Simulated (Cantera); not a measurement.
A Cantera script and what it prints.

```python
import numpy as np
import cantera as ct

gas_names = """
    C CN CO CO2 C2 CCN CNC C2N2 C2O C3 C3O2 C4 C4N2 C5 N NCO NO NO2 NO3 N2 N2O O O2 O3 Si SiC SiC2 SiN
    SiO SiO2 Si2 Si2C Si2N Si3
""".split()
cond_names = """
    C(gr) Si(cr) Si(L) SiC(b) SiO2(Lqz) SiO2(hqz) SiO2(L) Si2N2O(s) Si3N4(a)
""".split()


# ... load() reads the species with a 1 bar reference pressure and builds the phases ...
atoms = {
    'SiC': {'Si': 1, 'C': 1},
    'CO2': {'C': 1, 'O': 2},
    'N2': {'N': 2},
}
top_T = {'C(gr)': 4500, 'SiC(b)': 3050, 'Si2N2O(s)': 2100, 'Si3N4(a)': 2400}  # K; cautious upper limits of use, not melting points


# ... equilibrate(T, P, feed) seeds the gas with the atoms and calls Mixture.equilibrate('TP', solver="vcs", rtol=1e-11, max_steps=5000) ...
results = []
P = 790  # Pa
for T in [1025, 1125, 1225, 1325, 1425, 1525, 1625, 1725, 1825, 1925, 2025, 2125]:
    for m in [5.5, 8.1, 12, 18, 26, 39, 57, 84]:
        feed = {'SiC': 1, 'CO2': 0.028, 'N2': m}  # mol
        mix = equilibrate(T, P, feed)
        results.append((T, P, feed, dict(zip(mix.species_names, mix.species_moles))))

for T, P, feed, n in results:
    print(f"{T:7g} {feed['N2']:10.4g}  " + (" + ".join(c for c in cond_names if n.get(c, 0) > 1e-12) or "gas only"))
```

Output:

```
   1025        5.5  C(gr) + Si2N2O(s) + Si3N4(a)
   1025        8.1  C(gr) + Si2N2O(s) + Si3N4(a)
   1025         12  C(gr) + Si2N2O(s) + Si3N4(a)
   1025         18  C(gr) + Si2N2O(s) + Si3N4(a)
   1025         26  C(gr) + Si2N2O(s) + Si3N4(a)
   1025         39  C(gr) + Si2N2O(s) + Si3N4(a)
   1025         57  C(gr) + Si2N2O(s) + Si3N4(a)
   1025         84  C(gr) + Si2N2O(s) + Si3N4(a)
   1125        5.5  C(gr) + Si2N2O(s) + Si3N4(a)
   1125        8.1  C(gr) + Si2N2O(s) + Si3N4(a)
   1125         12  C(gr) + Si2N2O(s) + Si3N4(a)
   1125         18  C(gr) + Si2N2O(s) + Si3N4(a)
   1125         26  C(gr) + Si2N2O(s) + Si3N4(a)
   1125         39  C(gr) + Si2N2O(s) + Si3N4(a)
   1125         57  C(gr) + Si2N2O(s) + Si3N4(a)
   1125         84  C(gr) + Si2N2O(s) + Si3N4(a)
   1225        5.5  C(gr) + Si2N2O(s) + Si3N4(a)
   1225        8.1  C(gr) + Si2N2O(s) + Si3N4(a)
   1225         12  C(gr) + Si2N2O(s) + Si3N4(a)
   1225         18  C(gr) + Si2N2O(s) + Si3N4(a)
   1225         26  C(gr) + Si2N2O(s) + Si3N4(a)
   1225         39  C(gr) + Si2N2O(s) + Si3N4(a)
   1225         57  C(gr) + Si2N2O(s) + Si3N4(a)
   1225         84  C(gr) + Si2N2O(s) + Si3N4(a)
   1325        5.5  C(gr) + Si2N2O(s) + Si3N4(a)
   1325        8.1  C(gr) + Si2N2O(s) + Si3N4(a)
   1325         12  C(gr) + Si2N2O(s) + Si3N4(a)
   1325         18  C(gr) + Si2N2O(s) + Si3N4(a)
   1325         26  C(gr) + Si2N2O(s) + Si3N4(a)
   1325         39  C(gr) + Si2N2O(s) + Si3N4(a)
   1325         57  C(gr) + Si2N2O(s) + Si3N4(a)
   1325         84  C(gr) + Si2N2O(s) + Si3N4(a)
   1425        5.5  C(gr) + SiC(b) + Si2N2O(s)
   1425        8.1  C(gr) + SiC(b) + Si2N2O(s)
   1425         12  C(gr) + SiC(b) + Si2N2O(s)
   1425         18  SiC(b) + Si2N2O(s)
   1425         26  SiC(b) + Si2N2O(s)
   1425         39  SiC(b) + Si2N2O(s)
   1425         57  SiC(b) + Si2N2O(s)
   1425         84  SiC(b) + Si2N2O(s)
   1525        5.5  SiC(b) + Si2N2O(s)
   1525        8.1  SiC(b) + Si2N2O(s)
   1525         12  SiC(b) + Si2N2O(s)
   1525         18  SiC(b) + Si2N2O(s)
   1525         26  SiC(b) + Si2N2O(s)
   1525         39  SiC(b) + Si2N2O(s)
   1525         57  SiC(b) + Si2N2O(s)
   1525         84  SiC(b) + Si2N2O(s) + Si3N4(a)
   1625        5.5  SiC(b) + Si2N2O(s)
   1625        8.1  SiC(b) + Si2N2O(s)
   1625         12  SiC(b) + Si2N2O(s)
   1625         18  SiC(b)
   1625         26  SiC(b)
   1625         39  SiC(b)
   1625         57  SiC(b)
   1625         84  SiC(b)
   1725        5.5  SiC(b)
   1725        8.1  SiC(b)
   1725         12  SiC(b)
   1725         18  SiC(b)
   1725         26  SiC(b)
   1725         39  SiC(b)
   1725         57  SiC(b)
   1725         84  SiC(b)
   1825        5.5  SiC(b)
   1825        8.1  SiC(b)
   1825         12  SiC(b)
   1825         18  SiC(b)
   1825         26  SiC(b)
   1825         39  SiC(b)
   1825         57  SiC(b)
   1825         84  SiC(b)
   1925        5.5  SiC(b)
   1925        8.1  SiC(b)
   1925         12  SiC(b)
   1925         18  SiC(b)
   1925         26  SiC(b)
   1925         39  SiC(b)
   1925         57  SiC(b)
   1925         84  SiC(b)
   2025        5.5  SiC(b)
   2025        8.1  SiC(b)
   2025         12  SiC(b)
   2025         18  SiC(b)
   2025         26  SiC(b)
   2025         39  SiC(b)
   2025         57  SiC(b)
   2025         84  C(gr) + SiC(b)
   2125        5.5  SiC(b)
   2125        8.1  SiC(b)
   2125         12  SiC(b)
   2125         18  C(gr) + SiC(b)
   2125         26  C(gr) + SiC(b)
   2125         39  C(gr) + SiC(b)
   2125         57  C(gr) + SiC(b)
   2125         84  C(gr) + SiC(b)
```

These are equilibrium values from Cantera (NASA tables, ideal gas, pure condensed phases), not measurements of a reactor. N2 is the only nitrogen source here; it is nearly inert below about 1500 K, so the nitride shown seldom forms there in practice. Mutual solubility and eutectic melting of coexisting phases are not modelled.
